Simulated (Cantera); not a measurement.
Source: NASA polynomial tables (part measured, part estimated), evaluated in Cantera. Values are per mole of reaction as written; species without (g) are pure solids or liquids, kept so even where they would boil at 1 bar.

Cr2O3 + 6 H(g) → 2 Cr + 3 H2O(g), with ΔH° = -898.5 kJ and ΔS° = -155.0 J/K at 300 K.

How far is the shortcut ΔG° ≈ ΔH°(300 K) − T·ΔS°(300 K) from the full temperature-dependent value at 1200, 1275, 1350, 1425, 1500, 1575, 1650, 1725, 1800 K?


| T (K) | shortcut (kJ) | full (kJ) | difference (kJ) | difference in log10 K |
|---|---|---|---|---|
| 1200 | -712.6 | -649.3 | -63.2 | 2.75 |
| 1275 | -700.9 | -629.5 | -71.5 | 2.93 |
| 1350 | -689.3 | -609.4 | -79.9 | 3.09 |
| 1425 | -677.7 | -589.2 | -88.5 | 3.24 |
| 1500 | -666.1 | -568.8 | -97.2 | 3.39 |
| 1575 | -654.4 | -548.3 | -106.1 | 3.52 |
| 1650 | -642.8 | -527.7 | -115.1 | 3.64 |
| 1725 | -631.2 | -507.0 | -124.2 | 3.76 |
| 1800 | -619.6 | -486.3 | -133.3 | 3.87 |
The shortcut ignores the heat-capacity change of the reaction.
